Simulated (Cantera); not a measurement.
Predominance diagram of Cr at 1825 K against the partial pressures of O2 and N2 (log10, bar). Source: NASA polynomial tables (part measured, part estimated), evaluated in Cantera. Candidates: Cr(s), CrN(s), Cr2N(s), Cr2O3(s). Only these pure phases compete in this equilibrium. 

**Question.** Which phase is stable at these pairs, and which metal-bearing vapour leads over it? (-0.9, -8); (-11.2, -11); (-9.5, -5); (-5.2, -5); (-0.9, -6.5); (-17.3, -12.5); (-16.4, -8)

**Answer.** 
```tsv
log p(O2)	log p(N2)	phase	chief vapour	log p (bar)
-0.9	-8	Cr2O3(s)	CrO3	-5.5
-11.2	-11	Cr2O3(s)	Cr	-4.9
-9.5	-5	Cr2O3(s)	Cr	-6.2
-5.2	-5	Cr2O3(s)	CrO2	-7.0
-0.9	-6.5	Cr2O3(s)	CrO3	-5.5
-17.3	-12.5	Cr(s)	Cr	-3.9
-16.4	-8	Cr(s)	Cr	-3.9
```
